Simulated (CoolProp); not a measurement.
A single-stage vapour-compression cycle with the fluid: evaporating at 220.15 K (dew point), condensing at 266.15 K (bubble point), superheat 10 K, subcooling 0 K, compressor efficiency 0.75, no pressure losses. The same conditions are run with several fluids, on thermodynamics alone (safety and materials aside).

The numbers come from the reference Helmholtz-energy equation of state of each fluid (hydrogen chloride: Thol 2018; CH3F (R41): Lemmon 2006; isobutane: Bücker 2006; R115: Lemmon 2016; CHF3 (R23): Penoncello 2003; R1234ze(E): Thol 2016) in CoolProp.

| fluid | cooling COP | pressure ratio | discharge temperature (K) | refrigerating effect (kJ/kg) | volumetric capacity (kJ/m³) |
|---|---|---|---|---|---|
| hydrogen chloride | 2.69 | 4.59 | 388.7 | 332 | 3180 |
| CH3F (R41) | 2.72 | 4.89 | 356.2 | 358 | 2360 |
| isobutane | 3.03 | 8.59 | 300.7 | 314 | 136 |
| R115 | 2.84 | 6.72 | 284.6 | 92.7 | 400 |
| CHF3 (R23) | 2.60 | 4.86 | 326.4 | 155 | 2620 |
| R1234ze(E) | 2.98 | 9.51 | 299.9 | 163 | 172 |
